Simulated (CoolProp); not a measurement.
The fluid at 247.13 K and 0.62 MPa expands adiabatically to 0.0458 MPa with isentropic efficiency 0.7. The same conditions are run with several fluids, on thermodynamics alone (safety and materials aside).

Values from CoolProp's reference Helmholtz-energy equation of state of each fluid (ethylene: Smukala 2000; CF4 (R14): Platzer 1990; normal hydrogen: Leachman 2009; dry air: Lemmon 2000; CHF3 (R23): Penoncello 2003). The equations of Platzer and Polt are older, rougher fits. Blends and air are pseudo-pure fits.

| fluid | work (kJ/kg) | final temperature (K) | final phase | final density (kg/m³) |
|---|---|---|---|---|
| ethylene | 96.8 | 161.8 | gas | 0.972 |
| CF4 (R14) | 33.3 | 182.5 | gas | 2.68 |
| normal hydrogen | 1280 | 152.3 | gas | 0.0729 |
| dry air | 90.4 | 155.2 | gas | 1.03 |
| CHF3 (R23) | 40.2 | 178.4 | two-phase, vapour fraction 0.974 | 2.28 |
